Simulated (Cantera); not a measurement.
# Premixed flame

A freely propagating, adiabatic, planar premixed flame of 13.0 % CH4, 21.8 % O2, 65.2 % N2, equivalence ratio 1.2, unburnt at 425 K and 0.540 bar; mixture-averaged transport, grid criteria slope 0.08 and curve 0.16, no radiation.

Computed with Cantera and GRI-Mech 3.0 (53 species, 325 reactions). Burning velocities carry a grid error of a few per cent, more on coarse grids.

| z (mm) | T (K) | u (m/s) | x CH4 | x O2 | x H2 | x H2O2 | x CH2CO | x CO |
|---|---|---|---|---|---|---|---|---|
| -1.56 | 425 | 1.05 | 0.130 | 0.218 | 0.000985 | <1e-8 | <1e-8 | 7.09e-7 |
| -1.04 | 426 | 1.05 | 0.130 | 0.217 | 0.00353 | 5.72e-8 | <1e-8 | 1.34e-5 |
| -0.781 | 431 | 1.07 | 0.129 | 0.216 | 0.00766 | 4.82e-7 | 2.73e-8 | 0.000117 |
| -0.521 | 495 | 1.24 | 0.123 | 0.210 | 0.0174 | 4.63e-6 | 9.62e-7 | 0.00161 |
| -0.260 | 992 | 2.55 | 0.0877 | 0.170 | 0.0349 | 9.77e-6 | 4.53e-5 | 0.0200 |
| -0.130 | 1466 | 3.84 | 0.0481 | 0.119 | 0.0434 | 5.80e-6 | 0.000167 | 0.0456 |
| 0 | 1881 | 4.99 | 0.0129 | 0.0627 | 0.0461 | 1.77e-6 | 0.000190 | 0.0726 |
| 0.130 | 2072 | 5.52 | 0.00143 | 0.0285 | 0.0411 | 3.56e-7 | 4.71e-5 | 0.0799 |
| 0.260 | 2120 | 5.63 | 8.86e-5 | 0.0150 | 0.0366 | 1.29e-7 | 4.01e-6 | 0.0740 |
| 0.521 | 2147 | 5.68 | 3.12e-7 | 0.00883 | 0.0354 | 1.05e-7 | 1.70e-8 | 0.0645 |
| 1.04 | 2176 | 5.73 | <1e-8 | 0.00718 | 0.0357 | 9.30e-8 | <1e-8 | 0.0601 |
| 2.08 | 2217 | 5.82 | <1e-8 | 0.00604 | 0.0350 | 7.99e-8 | <1e-8 | 0.0591 |
| 4.17 | 2269 | 5.94 | <1e-8 | 0.00462 | 0.0337 | 6.55e-8 | <1e-8 | 0.0584 |
x: mole fraction of selected species; z is measured from the peak of heat release.

```json
{
 "laminar_burning_velocity": "105 cm/s",
 "thermal_thickness": "0.521 mm",
 "peak x(H2)": "0.0463",
 "peak x(H2O2)": "9.83e-6",
 "peak x(CH2CO)": "0.000217",
 "peak x(CO)": "0.0802"
}
```
